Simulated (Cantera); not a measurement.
Source: NASA polynomial tables (part measured, part estimated), evaluated in Cantera. Values are per mole of reaction as written; species without (g) are pure solids or liquids, kept so even where they would boil at 1 bar. TiO: taken at fixed stoichiometry.

2 H2O2(g) + 3 TiO = 2 H2O(g) + Ti3O5, with ΔH° = -1042.2 kJ and ΔS° = -66.3 J/K at 300 K.

Task: How far is the shortcut ΔG° ≈ ΔH°(300 K) − T·ΔS°(300 K) from the full temperature-dependent value at 1525, 1675, 1825, 1975, 2125, 2275, 2425, 2575, 2725, 2875 K?

Result: 
```csv
T (K),shortcut (kJ),full (kJ),difference (kJ),difference in log10 K,condensed phases
1525,-941.1,-979.8,38.7,-1.33,"TiO(s), Ti3O5(s)"
1675,-931.2,-973.2,42.1,-1.31,"TiO(s), Ti3O5(s)"
1825,-921.2,-966.4,45.2,-1.29,"TiO(s), Ti3O5(s)"
1975,-911.3,-959.4,48.2,-1.27,"TiO(s), Ti3O5(s)"
2125,-901.3,-952.3,51.0,-1.25,"TiO(l), Ti3O5(l)"
2275,-891.4,-948.7,57.3,-1.31,"TiO(l), Ti3O5(l)"
2425,-881.5,-945.2,63.8,-1.37,"TiO(l), Ti3O5(l)"
2575,-871.5,-942.0,70.5,-1.43,"TiO(l), Ti3O5(l)"
2725,-861.6,-939.0,77.5,-1.48,"TiO(l), Ti3O5(l)"
2875,-851.6,-936.2,84.6,-1.54,"TiO(l), Ti3O5(l)"
```
The shortcut ignores heat capacities and the phase changes listed.
